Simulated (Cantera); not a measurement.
Input: 1 mol Si₃N₄, a varied amount of O₂, 3.4 mol N₂, equilibrated at 1.40e-5 bar.

Cantera equilibrium calculation (NASA polynomials, part measured and part estimated; ideal gas, pure solids and liquids). Candidate condensed phases: Si, SiO₂, Si₂N₂O, Si₃N₄; 16 gas species. Mutual solubility and eutectic melting of coexisting phases are not modelled. The tables hold silica as quartz up to 1696 K and as liquid above; real silica turns to tridymite and cristobalite and melts near 1996 K. Equilibrium is a limit: real reactors are often held back by kinetics, nucleation or transport.

Stable condensed phases, one row left out:

```
T in K \ n(O₂) in mol
         0.11 0.16 0.23 0.32 0.45 0.64  0.9  1.3  1.8  2.5  3.5    5    7
   1498     A    A    A    A    A    A    A    B    C    C    C    C    C
   1448     D    D    D    D    D    D    B    B    C    C    C    C    C
   1348     E    E    E    E    E    E    F    F    F    F    C    C    C
   1298     E    E    E    E    E    E    F    F    F    F    C    C    C
   1248     E    E    E    E    E    E    F    F    F    F    C    C    C
   1198     E    E    E    E    E    E    F    F    F    F    C    C    C
   1148     E    E    E    E    E    E    F    F    F    F    C    C    C
   1098     E    E    E    E    E    E    F    F    F    F    C    C    C
   1048     E    E    E    E    E    E    F    F    F    F    C    C    C
    998     E    E    E    E    E    E    F    F    F    F    C    C    C
    948     E    E    E    E    E    E    F    F    F    F    C    C    C
    898     E    E    E    E    E    E    F    F    F    F    C    C    C
    848     E    E    E    E    E    E    F    F    F    F    C    C    C
```

A: Si; B: Si₂N₂O; C: SiO₂; D: Si + Si₂N₂O; E: Si₂N₂O + Si₃N₄; F: SiO₂ + Si₂N₂O.

Task: Give the row for 1398 K.

Result: 0.11: Si₂N₂O + Si₃N₄; 0.16: Si₂N₂O + Si₃N₄; 0.23: Si₂N₂O + Si₃N₄; 0.32: Si₂N₂O + Si₃N₄; 0.45: Si₂N₂O + Si₃N₄; 0.64: Si₂N₂O + Si₃N₄; 0.9: Si₂N₂O; 1.3: Si₂N₂O; 1.8: SiO₂; 2.5: SiO₂; 3.5: SiO₂; 5: SiO₂; 7: SiO₂.
